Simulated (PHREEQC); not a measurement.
Part of a PHREEQC output (ion-association model, phreeqc.dat) (species under 1e-09 mol/kgw left out):

```
Initial solution 1.

-----------------------------Solution composition------------------------------

	Elements           Molality       Moles

	Br                4.800e-06   4.800e-06
	Ca                5.821e-03   5.821e-03
	Cl                1.570e-03   1.570e-03
	K                 1.070e-03   1.070e-03
	Mg                5.972e-04   5.972e-04
	Mn(2)             1.485e-04   1.485e-04
	Na                3.262e-03   3.262e-03
	S(6)              9.465e-03   9.465e-03
	Sr                4.468e-06   4.468e-06

----------------------------Description of solution----------------------------

                                       pH  =   2.830
                                       pe  =  12.800
    Specific Conductance (µS/cm,  70°C)  = 4603
                        Density (g/cm³)  =   0.97894
                               Volume (L)  =   1.02288
                        Activity of water  =   1.000
                 Ionic strength (mol/kgw)  =   2.533e-02
                       Mass of water (kg)  =   1.000e+00
                 Total alkalinity (eq/kg)  =  -3.328e-03
                       Temperature (°C)  =  70.00
                  Electrical balance (eq)  =   2.994e-04
 Percent error, 100*(Cat-|An|)/(Cat+|An|)  =   1.00
                               Iterations  =   5
                                  Total H  = 1.110158e+02
                                  Total O  = 5.554408e+01

----------------------------Distribution of species----------------------------

                                               Log       Log       Log    mole V
   Species          Molality    Activity  Molality  Activity     Gamma  cm³/mol

   H+              1.698e-03   1.479e-03    -2.770    -2.830    -0.060      0.00
   H2O             5.551e+01   9.996e-01     1.744    -0.000     0.000     18.43
Br            4.800e-06
   Br-             4.800e-06   4.024e-06    -5.319    -5.395    -0.077     25.11
Ca            5.821e-03
   Ca+2            4.189e-03   2.218e-03    -2.378    -2.654    -0.276    -18.05
   CaSO4           1.590e-03   1.599e-03    -2.799    -2.796     0.003      8.53
   CaHSO4+         4.235e-05   3.585e-05    -4.373    -4.446    -0.072     (0)
Cl            1.570e-03
   Cl-             1.570e-03   1.324e-03    -2.804    -2.878    -0.074     17.94
   MnCl+           3.149e-07   2.679e-07    -6.502    -6.572    -0.070      1.25
K             1.070e-03
   K+              1.028e-03   8.659e-04    -2.988    -3.063    -0.074      9.99
   KSO4-           4.265e-05   3.639e-05    -4.370    -4.439    -0.069     34.28
Mg            5.972e-04
   MgSO4           3.041e-04   3.059e-04    -3.517    -3.514     0.003      6.87
   Mg+2            2.931e-04   1.576e-04    -3.533    -3.802    -0.269    -23.09
Mn(2)         1.485e-04
   Mn+2            9.226e-05   4.967e-05    -4.035    -4.304    -0.269    -19.69
   MnSO4           5.597e-05   5.630e-05    -4.252    -4.249     0.003     10.44
   MnCl+           3.149e-07   2.679e-07    -6.502    -6.572    -0.070      1.25
Na            3.262e-03
   Na+             3.200e-03   2.719e-03    -2.495    -2.566    -0.071      0.10
   NaSO4-          6.187e-05   5.279e-05    -4.209    -4.277    -0.069     11.61
S(6)          9.465e-03
   SO4-2           5.778e-03   3.024e-03    -2.238    -2.519    -0.281     16.36
   CaSO4           1.590e-03   1.599e-03    -2.799    -2.796     0.003      8.53
   HSO4-           1.588e-03   1.344e-03    -2.799    -2.872    -0.072     41.56
   MgSO4           3.041e-04   3.059e-04    -3.517    -3.514     0.003      6.87
   NaSO4-          6.187e-05   5.279e-05    -4.209    -4.277    -0.069     11.61
   MnSO4           5.597e-05   5.630e-05    -4.252    -4.249     0.003     10.44
   KSO4-           4.265e-05   3.639e-05    -4.370    -4.439    -0.069     34.28
   CaHSO4+         4.235e-05   3.585e-05    -4.373    -4.446    -0.072     (0)
   SrSO4           1.478e-06   1.486e-06    -5.830    -5.828     0.003     25.26
Sr            4.468e-06
   Sr+2            2.991e-06   1.591e-06    -5.524    -5.798    -0.274    -18.36
   SrSO4           1.478e-06   1.486e-06    -5.830    -5.828     0.003     25.26

------------------------------Saturation indices-------------------------------

  Phase               SI** log IAP   log K(343 K,   1 atm)

  Celestite        -1.39     -8.32   -6.93  SrSO4
  Gypsum           -0.48     -5.17   -4.69  CaSO4:2H2O
  H2(g)           -31.44    -34.58   -3.14  H2
  H2O(g)           -0.52     -0.00    0.51  H2O
  Halite           -7.05     -5.44    1.60  NaCl
  Hausmannite     -16.03     35.33   51.36  Mn3O4
  Manganite        -8.35     16.99   25.34  MnOOH
  O2(g)            -7.51    -10.60   -3.09  O2
  Pyrochroite     -13.84      1.36   15.20  Mn(OH)2
  Pyrolusite       -2.51     32.62   35.12  MnO2:H2O
  Sylvite          -7.04     -5.94    1.10  KCl

**For a gas, SI = log10(fugacity). Fugacity = pressure * phi / 1 atm.
  For ideal gases, phi = 1.
```

Problem. What share of the Sr does its main species hold, and what mean charge does dissolved Sr carry?

Solution. Sr+2 holds 67 % of the Sr; over all its species the charge per Sr is 1.34.

Precipitation was switched off in this run. Away from 25 °C the constants follow the database's enthalpies or fits; those with neither stay at their 25 °C values. Rows of some solids may be left out of the saturation table. Solids whose constants lack an enthalpy keep their 25 °C log K in the table.
